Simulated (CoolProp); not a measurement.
A single-stage vapour-compression cycle with the fluid: evaporating at 260.15 K (dew point), condensing at 317.15 K (bubble point), superheat 0 K, subcooling 5 K, compressor efficiency 0.6, no pressure losses. The same conditions are run with several fluids, on thermodynamics alone (safety and materials aside).

The numbers come from the reference Helmholtz-energy equation of state of each fluid (isopentane: Lemmon 2006; R141b: Lemmon 2006; ammonia: Gao 2020; R1233zd(E): Akasaka 2022; isobutene: Lemmon 2005; n-perfluorobutane: Gao 2022) in CoolProp.

```csv
fluid,cooling COP,pressure ratio,discharge temperature (K),refrigerating effect (kJ/kg),volumetric capacity (kJ/m³)
isopentane,2.23,9.01,333.7,257,166
R141b,2.35,10.1,?,184,151
ammonia,2.21,6.75,476.6,1060,?
R1233zd(E),2.27,9.24,347.5,148,241
isobutene,2.23,?,344.4,276,592
n-perfluorobutane,1.60,7.40,317.2,?,308
```

**Question.** What belongs in the gaps?

**Answer.** 
- R141b, discharge temperature (K): 363.8
- ammonia, volumetric capacity (kJ/m³): 2260
- isobutene, pressure ratio: 6.56
- n-perfluorobutane, refrigerating effect (kJ/kg): 42.4

The compression ends wet for: n-perfluorobutane.
